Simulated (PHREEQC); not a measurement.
PHREEQC input (ion-association model, phreeqc.dat):

```
SOLUTION 1
  temp 60
  units mol/kgw
  pH 7 charge
  Cl 0.178
  N(-3) 0.048
  P 0.37
  Na 0.74
  K 0.13
END
```

Output (species under 1e-10 mol/kgw left out):

```
Initial solution 1.

-----------------------------Solution composition------------------------------

	Elements           Molality       Moles

	Cl                1.780e-01   1.780e-01
	K                 1.300e-01   1.300e-01
	N(-3)             4.800e-02   4.800e-02
	Na                7.400e-01   7.400e-01
	P                 3.700e-01   3.700e-01

----------------------------Description of solution----------------------------

                                       pH  =   8.017      Charge balance
                                       pe  =   4.000
    Specific Conductance (µS/cm,  60°C)  = 88412
                        Density (g/cm³)  =   1.02735
                               Volume (L)  =   1.03644
                        Activity of water  =   0.976
                 Ionic strength (mol/kgw)  =   1.128e+00
                       Mass of water (kg)  =   1.000e+00
                 Total alkalinity (eq/kg)  =   3.700e-01
                       Temperature (°C)  =  60.00
                  Electrical balance (eq)  =   2.553e-15
 Percent error, 100*(Cat-|An|)/(Cat+|An|)  =   0.00
                               Iterations  =   9
                                  Total H  = 1.115745e+02
                                  Total O  = 5.698623e+01

----------------------------Distribution of species----------------------------

                                               Log       Log       Log    mole V
   Species          Molality    Activity  Molality  Activity     Gamma  cm³/mol

   OH-             1.776e-05   9.793e-06    -4.751    -5.009    -0.258     -1.37
   H+              1.323e-08   9.625e-09    -7.878    -8.017    -0.138      0.00
   H2O             5.551e+01   9.763e-01     1.744    -0.010     0.000     18.32
Cl            1.780e-01
   Cl-             1.780e-01   1.038e-01    -0.750    -0.984    -0.234     19.26
K             1.300e-01
   K+              1.210e-01   6.937e-02    -0.917    -1.159    -0.242     10.62
   KHPO4-          9.014e-03   5.705e-03    -2.045    -2.244    -0.199     39.46
N(-3)         4.800e-02
   NH4+            3.988e-02   1.966e-02    -1.399    -1.706    -0.307     18.88
   NH3             8.121e-03   1.053e-02    -2.090    -1.978     0.113     24.80
Na            7.400e-01
   Na+             6.769e-01   4.856e-01    -0.169    -0.314    -0.144      0.72
   NaHPO4-         6.310e-02   3.993e-02    -1.200    -1.399    -0.199    152.44
P             3.700e-01
   HPO4-2          2.887e-01   4.217e-02    -0.540    -1.375    -0.835     10.10
   NaHPO4-         6.310e-02   3.993e-02    -1.200    -1.399    -0.199    152.44
   KHPO4-          9.014e-03   5.705e-03    -2.045    -2.244    -0.199     39.46
   H2PO4-          8.667e-03   5.485e-03    -2.062    -2.261    -0.199     35.45
   PO4-3           5.284e-04   3.694e-06    -3.277    -5.433    -2.155    -16.93
   H3PO4           8.708e-09   1.129e-08    -8.060    -7.947     0.113     48.67

------------------------------Saturation indices-------------------------------

  Phase               SI** log IAP   log K(333 K,   1 atm)

  H2(g)           -24.18    -27.32   -3.14  H2
  H2O(g)           -0.72     -0.01    0.71  H2O
  Halite           -2.89     -1.30    1.60  NaCl
  NH3(g)           -3.13     -1.98    1.16  NH3
  O2(g)           -24.59    -27.65   -3.06  O2
  Sylvite          -3.20     -2.14    1.06  KCl

**For a gas, SI = log10(fugacity). Fugacity = pressure * phi / 1 atm.
  For ideal gases, phi = 1.
```

Precipitation was switched off in this run. Ionic strength above about 0.7 mol/kgw puts this run outside the model's range. Species that the database lacks are ignored. At this temperature some constants are extrapolated from 25 °C, and those without enthalpy data are left unchanged. Rows of some solids may be left out of the saturation table. The pe isn't typed and stays at its default of 4, so the indices of metals, sulfur and redox gases mean little. The printed conductance leaves out ions that have no diffusion coefficient in the database. Solids whose constants lack an enthalpy keep their 25 °C log K in the table.
